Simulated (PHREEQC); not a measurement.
PHREEQC input (ion-association model, phreeqc.dat):

```
SOLUTION 1
  temp 20
  units mg/L
  pH 4.17
  pe 8.5
  Na 336
  K 11.4
  Ca 20.8
  Mg 7.7
  Cl 154
  S(6) 636 as SO4
  Cu(2) 1.93
  B 0.098
  O(0) 0.0702
  Ba 2.75
END
```

Output (species under 1e-10 mol/kgw left out):

```
Initial solution 1.

-----------------------------Solution composition------------------------------

	Elements           Molality       Moles

	B                 9.076e-06   9.076e-06
	Ba                2.005e-05   2.005e-05
	Ca                5.196e-04   5.196e-04
	Cl                4.349e-03   4.349e-03
	Cu(2)             3.041e-05   3.041e-05
	K                 2.919e-04   2.919e-04
	Mg                3.171e-04   3.171e-04
	Na                1.463e-02   1.463e-02
	O(0)              4.393e-06   4.393e-06
	S(6)              6.628e-03   6.628e-03

----------------------------Description of solution----------------------------

                                       pH  =   4.170
                                       pe  =   8.500
    Specific Conductance (µS/cm,  20°C)  = 1655
                        Density (g/cm³)  =   0.99923
                               Volume (L)  =   1.00194
                        Activity of water  =   1.000
                 Ionic strength (mol/kgw)  =   2.321e-02
                       Mass of water (kg)  =   1.000e+00
                 Total alkalinity (eq/kg)  =  -1.001e-04
                       Temperature (°C)  =  20.00
                  Electrical balance (eq)  =  -8.070e-04
 Percent error, 100*(Cat-|An|)/(Cat+|An|)  =  -2.45
                               Iterations  =   4
                                  Total H  = 1.110126e+02
                                  Total O  = 5.553276e+01

---------------------------------Redox couples---------------------------------

	Redox couple             pe  Eh (volts)

	O(-2)/O(0)          16.3574      0.9514

----------------------------Distribution of species----------------------------

                                               Log       Log       Log    mole V
   Species          Molality    Activity  Molality  Activity     Gamma  cm³/mol

   H+              7.641e-05   6.761e-05    -4.117    -4.170    -0.053      0.00
   OH-             1.177e-10   1.012e-10    -9.929    -9.995    -0.066     -4.20
   H2O             5.551e+01   9.996e-01     1.744    -0.000     0.000     18.05
B             9.076e-06
   H3BO3           9.076e-06   9.125e-06    -5.042    -5.040     0.002     38.83
Ba            2.005e-05
   Ba+2            1.022e-05   5.701e-06    -4.991    -5.244    -0.253    -12.70
   BaSO4           9.830e-06   9.883e-06    -5.007    -5.005     0.002     (0)
Ca            5.196e-04
   Ca+2            3.887e-04   2.222e-04    -3.410    -3.653    -0.243    -17.87
   CaSO4           1.309e-04   1.316e-04    -3.883    -3.881     0.002      7.30
   CaHSO4+         6.315e-08   5.458e-08    -7.200    -7.263    -0.063     (0)
Cl            4.349e-03
   Cl-             4.349e-03   3.746e-03    -2.362    -2.426    -0.065     18.02
   CuCl+           1.148e-07   9.900e-08    -6.940    -7.004    -0.064      2.14
   CuCl2           1.875e-10   1.885e-10    -9.727    -9.725     0.002     24.79
Cu(2)         3.041e-05
   Cu+2            2.175e-05   1.260e-05    -4.663    -4.900    -0.237    -26.25
   CuSO4           8.543e-06   8.588e-06    -5.068    -5.066     0.002     12.42
   CuCl+           1.148e-07   9.900e-08    -6.940    -7.004    -0.064      2.14
   CuOH+           2.159e-09   1.862e-09    -8.666    -8.730    -0.064     (0)
   CuCl2           1.875e-10   1.885e-10    -9.727    -9.725     0.002     24.79
K             2.919e-04
   K+              2.856e-04   2.458e-04    -3.544    -3.609    -0.065      8.94
   KSO4-           6.285e-06   5.466e-06    -5.202    -5.262    -0.061     34.07
Mg            3.171e-04
   Mg+2            2.249e-04   1.303e-04    -3.648    -3.885    -0.237    -21.30
   MgSO4           9.217e-05   9.266e-05    -4.035    -4.033     0.002      5.63
Na            1.463e-02
   Na+             1.439e-02   1.247e-02    -1.842    -1.904    -0.062     -1.59
   NaSO4-          2.408e-04   2.094e-04    -3.618    -3.679    -0.061     14.91
O(0)          4.393e-06
   O2              2.196e-06   2.208e-06    -5.658    -5.656     0.002     29.98
S(6)          6.628e-03
   SO4-2           6.116e-03   3.459e-03    -2.214    -2.461    -0.248     14.23
   NaSO4-          2.408e-04   2.094e-04    -3.618    -3.679    -0.061     14.91
   CaSO4           1.309e-04   1.316e-04    -3.883    -3.881     0.002      7.30
   MgSO4           9.217e-05   9.266e-05    -4.035    -4.033     0.002      5.63
   HSO4-           2.364e-05   2.043e-05    -4.626    -4.690    -0.063     40.01
   BaSO4           9.830e-06   9.883e-06    -5.007    -5.005     0.002     (0)
   CuSO4           8.543e-06   8.588e-06    -5.068    -5.066     0.002     12.42
   KSO4-           6.285e-06   5.466e-06    -5.202    -5.262    -0.061     34.07
   CaHSO4+         6.315e-08   5.458e-08    -7.200    -7.263    -0.063     (0)

------------------------------Saturation indices-------------------------------

  Phase               SI** log IAP   log K(293 K,   1 atm)

  Barite            2.19     -7.71   -9.89  BaSO4
  Gypsum           -1.53     -6.11   -4.58  CaSO4:2H2O
  H2(g)           -25.38    -28.47   -3.09  H2
  H2O(g)           -1.63     -0.00    1.63  H2O
  Halite           -5.90     -4.33    1.57  NaCl
  O2(g)            -2.80     -5.66   -2.85  O2
  Sylvite          -6.91     -6.04    0.87  KCl

**For a gas, SI = log10(fugacity). Fugacity = pressure * phi / 1 atm.
  For ideal gases, phi = 1.
```

This is a speciation only: nothing precipitates in the calculation. Examples of supersaturated solids here: Barite. Others may be too. Rows of some solids may be left out of the saturation table.
